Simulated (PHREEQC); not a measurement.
PHREEQC input (ion-association model, wateq4f.dat):

```
SOLUTION 1
  temp 25
  units mol/kgw
  pH 7 charge
  S(6) 0.039
  Al 0.026
  Cl 0.0124
  Cu(2) 0.0062
  F 7e-05
  Na 7e-05
END
```

Output:

```
Initial solution 1.

-----------------------------Solution composition------------------------------

	Elements           Molality       Moles

	Al                2.600e-02   2.600e-02
	Cl                1.240e-02   1.240e-02
	Cu(2)             6.200e-03   6.200e-03
	F                 7.000e-05   7.000e-05
	Na                7.000e-05   7.000e-05
	S(6)              3.900e-02   3.900e-02

----------------------------Description of solution----------------------------

                                       pH  =   3.958      Charge balance
                                       pe  =   4.000
                        Activity of water  =   0.999
                 Ionic strength (mol/kgw)  =   7.029e-02
                       Mass of water (kg)  =   1.000e+00
                 Total alkalinity (eq/kg)  =  -4.403e-13
                       Temperature (°C)  =  25.00
                  Electrical balance (eq)  =  -2.426e-12
 Percent error, 100*(Cat-|An|)/(Cat+|An|)  =  -0.00
                               Iterations  =  13
                                  Total H  = 1.110128e+02
                                  Total O  = 5.566242e+01

----------------------------Distribution of species----------------------------

                                               Log       Log       Log    mole V
   Species          Molality    Activity  Molality  Activity     Gamma  cm³/mol

   H+              1.313e-04   1.103e-04    -3.882    -3.958    -0.076      0.00
   OH-             1.151e-10   9.069e-11    -9.939   -10.042    -0.104     (0)
   H2O             5.551e+01   9.990e-01     1.744    -0.000     0.000     18.07
Al            2.600e-02
   AlSO4+          1.841e-02   1.472e-02    -1.735    -1.832    -0.097     (0)
   Al+3            4.291e-03   8.920e-04    -2.367    -3.050    -0.682     (0)
   Al(SO4)2-       3.037e-03   2.428e-03    -2.518    -2.615    -0.097     (0)
   AlOH+2          1.872e-04   8.026e-05    -3.728    -4.095    -0.368     (0)
   AlF+2           6.987e-05   2.995e-05    -4.156    -4.524    -0.368     (0)
   Al(OH)2+        7.043e-06   5.699e-06    -5.152    -5.244    -0.092     (0)
   AlHSO4+2        3.488e-07   1.439e-07    -6.457    -6.842    -0.385     (0)
   AlF2+           6.229e-08   5.041e-08    -7.206    -7.298    -0.092     (0)
   Al(OH)3         7.485e-09   7.607e-09    -8.126    -8.119     0.007     (0)
   Al(OH)4-        1.624e-10   1.299e-10    -9.789    -9.886    -0.097     (0)
   AlF3            2.097e-12   2.131e-12   -11.678   -11.671     0.007     (0)
   AlF4-           3.563e-18   2.848e-18   -17.448   -17.545    -0.097     (0)
Cl            1.240e-02
   Cl-             1.234e-02   9.743e-03    -1.909    -2.011    -0.103     (0)
   CuCl+           6.118e-05   4.857e-05    -4.213    -4.314    -0.100     (0)
   CuCl2           2.500e-07   2.541e-07    -6.602    -6.595     0.007     (0)
   CuCl3-          1.107e-11   8.784e-12   -10.956   -11.056    -0.100     (0)
   CuCl4-2         1.021e-15   4.289e-16   -14.991   -15.368    -0.377     (0)
Cu(2)         6.200e-03
   Cu+2            4.197e-03   1.852e-03    -2.377    -2.732    -0.355     (0)
   CuSO4           1.941e-03   1.973e-03    -2.712    -2.705     0.007     (0)
   CuCl+           6.118e-05   4.857e-05    -4.213    -4.314    -0.100     (0)
   CuCl2           2.500e-07   2.541e-07    -6.602    -6.595     0.007     (0)
   CuOH+           2.114e-07   1.678e-07    -6.675    -6.775    -0.100     (0)
   Cu2(OH)2+2      2.986e-08   1.232e-08    -7.525    -7.909    -0.385     (0)
   Cu(OH)2         3.125e-09   3.176e-09    -8.505    -8.498     0.007     (0)
   CuF+            1.412e-10   1.132e-10    -9.850    -9.946    -0.096     (0)
   CuCl3-          1.107e-11   8.784e-12   -10.956   -11.056    -0.100     (0)
   CuCl4-2         1.021e-15   4.289e-16   -14.991   -15.368    -0.377     (0)
   Cu(OH)3-        2.163e-18   1.733e-18   -17.665   -17.761    -0.096     (0)
   Cu(OH)4-2       7.595e-27   3.133e-27   -26.119   -26.504    -0.385     (0)
F             7.000e-05
   AlF+2           6.987e-05   2.995e-05    -4.156    -4.524    -0.368     (0)
   AlF2+           6.229e-08   5.041e-08    -7.206    -7.298    -0.092     (0)
   F-              4.263e-09   3.358e-09    -8.370    -8.474    -0.104     (0)
   HF              5.464e-10   5.554e-10    -9.262    -9.255     0.007     (0)
   CuF+            1.412e-10   1.132e-10    -9.850    -9.946    -0.096     (0)
   AlF3            2.097e-12   2.131e-12   -11.678   -11.671     0.007     (0)
   NaF             1.042e-13   1.059e-13   -12.982   -12.975     0.007     (0)
   HF2-            9.084e-18   7.155e-18   -17.042   -17.145    -0.104     (0)
   AlF4-           3.563e-18   2.848e-18   -17.448   -17.545    -0.097     (0)
   H2F2            7.908e-19   8.037e-19   -18.102   -18.095     0.007     (0)
H(0)          1.694e-19
   H2              8.471e-20   8.610e-20   -19.072   -19.065     0.007     (0)
Na            7.000e-05
   Na+             6.823e-05   5.482e-05    -4.166    -4.261    -0.095     (0)
   NaSO4-          1.772e-06   1.434e-06    -5.752    -5.844    -0.092     (0)
   NaF             1.042e-13   1.059e-13   -12.982   -12.975     0.007     (0)
O(0)          0.000e+00
   O2              0.000e+00   0.000e+00   -54.258   -54.251     0.007     (0)
S(6)          3.900e-02
   AlSO4+          1.841e-02   1.472e-02    -1.735    -1.832    -0.097     (0)
   SO4-2           1.251e-02   5.218e-03    -1.903    -2.283    -0.380     (0)
   Al(SO4)2-       3.037e-03   2.428e-03    -2.518    -2.615    -0.097     (0)
   CuSO4           1.941e-03   1.973e-03    -2.712    -2.705     0.007     (0)
   HSO4-           6.997e-05   5.594e-05    -4.155    -4.252    -0.097     (0)
   NaSO4-          1.772e-06   1.434e-06    -5.752    -5.844    -0.092     (0)
   AlHSO4+2        3.488e-07   1.439e-07    -6.457    -6.842    -0.385     (0)

------------------------------Saturation indices-------------------------------

  Phase               SI** log IAP   log K(298 K,   1 atm)

  Al(OH)3(a)       -1.98      8.82   10.80  Al(OH)3
  Antlerite        -2.94      5.35    8.29  Cu3(OH)4SO4
  Atacamite        -2.94      4.40    7.34  Cu2(OH)3Cl
  Basaluminite      2.39     25.09   22.70  Al4(OH)10SO4
  Boehmite          0.24      8.82    8.58  AlOOH
  Brochantite      -4.81     10.53   15.34  Cu4(OH)6SO4
  Chalcanthite     -2.38     -5.02   -2.64  CuSO4:5H2O
  Cu(OH)2          -3.46      5.18    8.64  Cu(OH)2
  CuF2            -19.06    -19.68   -0.62  CuF2
  CuF2:2H2O       -15.13    -19.68   -4.55  CuF2:2H2O
  CuOCuSO4        -11.36      0.17   11.53  CuO:CuSO4
  CuSO4            -8.02     -5.01    3.01  CuSO4
  Diaspore          1.94      8.82    6.88  AlOOH
  Gibbsite          0.71      8.82    8.11  Al(OH)3
  H2(g)           -15.92    -19.07   -3.15  H2
  H2O(g)           -1.51     -0.00    1.51  H2O
  Halite           -7.85     -6.27    1.58  NaCl
  Jurbanite         1.85     -1.38   -3.23  AlOHSO4
  Langite          -6.26     10.53   16.79  Cu4(OH)6SO4:H2O
  Melanothallite  -10.48     -6.75    3.73  CuCl2
  Mirabilite       -9.69    -10.81   -1.11  Na2SO4:10H2O
  O2(g)           -51.36    -54.25   -2.89  O2
  Tenorite         -2.44      5.18    7.62  CuO
  Thenardite      -10.63    -10.80   -0.18  Na2SO4

**For a gas, SI = log10(fugacity). Fugacity = pressure * phi / 1 atm.
  For ideal gases, phi = 1.
```

Precipitation was switched off in this run. Examples of supersaturated solids here: Basaluminite, Gibbsite (slow to form). Others may be too. Complexes and solids missing from the database can't appear. Fluoro complexes past AlF4- and FeF3 are missing from the database. Rows of some solids may be left out of the saturation table. The pe isn't typed and stays at its default of 4, so the indices of metals, sulfur and redox gases mean little.
